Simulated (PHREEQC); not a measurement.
0.17 mol of Quartz (SiO2) reacts with 1 kg of water at 80 °C by the database's rate law, with 2.3 m² per mol, salt factor 1. Oxygen is held at 0.21 atm. CO2 from the air is kept out. Nothing may precipitate in this run.

Base run: PHREEQC, ion-association model, phreeqc.dat. Each further column changes one thing. The table gives dissolved Si (mol/kgw).

```json
[
 {"time (s)": "40000", "base": "9.06e-8", "surface area ten times larger": "9.06e-7", "temperature from 80 to 95 °C": "3.16e-7"},
 {"time (s)": "100000", "base": "2.27e-7", "surface area ten times larger": "2.26e-6", "temperature from 80 to 95 °C": "7.90e-7"},
 {"time (s)": "159000", "base": "3.60e-7", "surface area ten times larger": "3.59e-6", "temperature from 80 to 95 °C": "1.26e-6"},
 {"time (s)": "400000", "base": "9.06e-7", "surface area ten times larger": "8.98e-6", "temperature from 80 to 95 °C": "3.15e-6"},
 {"time (s)": "1000000", "base": "2.26e-6", "surface area ten times larger": "2.22e-5", "temperature from 80 to 95 °C": "7.86e-6"},
 {"time (s)": "1590000", "base": "3.59e-6", "surface area ten times larger": "3.48e-5", "temperature from 80 to 95 °C": "1.25e-5"},
 {"time (s)": "4000000", "base": "8.98e-6", "surface area ten times larger": "8.30e-5", "temperature from 80 to 95 °C": "3.09e-5"},
 {"time (s)": "1.00e7", "base": "2.22e-5", "surface area ten times larger": "0.000183", "temperature from 80 to 95 °C": "7.48e-5"},
 {"time (s)": "1.59e7", "base": "3.48e-5", "surface area ten times larger": "0.000258", "temperature from 80 to 95 °C": "0.000115"},
 {"time (s)": "4.00e7", "base": "8.30e-5", "surface area ten times larger": "0.000421", "temperature from 80 to 95 °C": "0.000255"}
]
```

Constants without temperature data keep their 25 °C values here.
